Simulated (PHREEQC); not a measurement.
Copper plating or etch bath

Solution (14 °C): 0.021 mol Cu(BF4)2, 0.14 mol H2SO4 and 0.078 mol Na2SO4 per kg of water. Closed to the air; pH follows from the charge balance.

Model: ion-association model, wateq4f.dat, run in PHREEQC.

Task: Give the saturation index SI = log(IAP/K) of Chalcanthite (CuSO4:5H2O), Mirabilite (Na2SO4:10H2O), before anything precipitates. Which could form?

Result: Chalcanthite -1.68; Mirabilite -2.24. All of them are undersaturated. (pH 0.99.)

At this temperature some constants are extrapolated from 25 °C, and those without enthalpy data are left unchanged. Real BF4- forms and hydrolyses slowly; the run takes it at equilibrium.
